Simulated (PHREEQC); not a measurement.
Part of a PHREEQC output (ion-association model, phreeqc.dat) (species under 1e-09 mol/kgw left out):

```
Initial solution 1.

-----------------------------Solution composition------------------------------

	Elements           Molality       Moles

	Cl                1.620e-01   1.620e-01
	Cu(2)             8.100e-02   8.100e-02

----------------------------Description of solution----------------------------

                                       pH  =   4.296      Charge balance
                                       pe  =   4.000
    Specific Conductance (µS/cm,  25°C)  = 13847
                        Density (g/cm³)  =   1.00690
                               Volume (L)  =   1.00396
                        Activity of water  =   0.996
                 Ionic strength (mol/kgw)  =   2.235e-01
                       Mass of water (kg)  =   1.000e+00
                 Total alkalinity (eq/kg)  =  -3.244e-17
                       Temperature (°C)  =  25.00
                  Electrical balance (eq)  =   4.315e-16
 Percent error, 100*(Cat-|An|)/(Cat+|An|)  =   0.00
                               Iterations  =   9
                                  Total H  = 1.110126e+02
                                  Total O  = 5.550628e+01

----------------------------Distribution of species----------------------------

                                               Log       Log       Log    mole V
   Species          Molality    Activity  Molality  Activity     Gamma  cm³/mol

   H+              6.377e-05   5.059e-05    -4.195    -4.296    -0.101      0.00
   H2O             5.551e+01   9.960e-01     1.744    -0.002     0.000     18.07
Cl            1.620e-01
   Cl-             1.521e-01   1.076e-01    -0.818    -0.968    -0.150     18.48
   CuCl+           9.217e-03   6.544e-03    -2.035    -2.184    -0.149      1.18
   CuCl2           3.591e-04   3.780e-04    -3.445    -3.422     0.022     31.02
   CuCl3-          2.032e-07   1.443e-07    -6.692    -6.841    -0.149     (0)
Cu(2)         8.100e-02
   Cu+2            7.136e-02   2.261e-02    -1.147    -1.646    -0.499    -25.72
   CuCl+           9.217e-03   6.544e-03    -2.035    -2.184    -0.149      1.18
   CuCl2           3.591e-04   3.780e-04    -3.445    -3.422     0.022     31.02
   Cu2(OH)2+2      2.858e-05   8.668e-06    -4.544    -5.062    -0.518     (0)
   CuOH+           6.268e-06   4.451e-06    -5.203    -5.352    -0.149     (0)
   CuCl3-          2.032e-07   1.443e-07    -6.692    -6.841    -0.149     (0)
   Cu(OH)2         1.739e-07   1.831e-07    -6.760    -6.737     0.022     (0)

------------------------------Saturation indices-------------------------------

  Phase               SI** log IAP   log K(298 K,   1 atm)

  H2(g)           -16.64    -19.74   -3.10  H2
  H2O(g)           -1.50     -0.00    1.50  H2O
  O2(g)           -50.01    -52.90   -2.89  O2

**For a gas, SI = log10(fugacity). Fugacity = pressure * phi / 1 atm.
  For ideal gases, phi = 1.
```

Q: What share of the Cl does its main species hold, and what mean charge does dissolved Cl carry?

A: Cl- holds 94 % of the Cl; over all its species the charge per Cl is -0.88.

This is a speciation only: nothing precipitates in the calculation. Complexes and solids missing from the database can't appear. Rows of some solids may be left out of the saturation table. The pe isn't typed and stays at its default of 4, so the indices of metals, sulfur and redox gases mean little. The printed conductance leaves out ions that have no diffusion coefficient in the database.
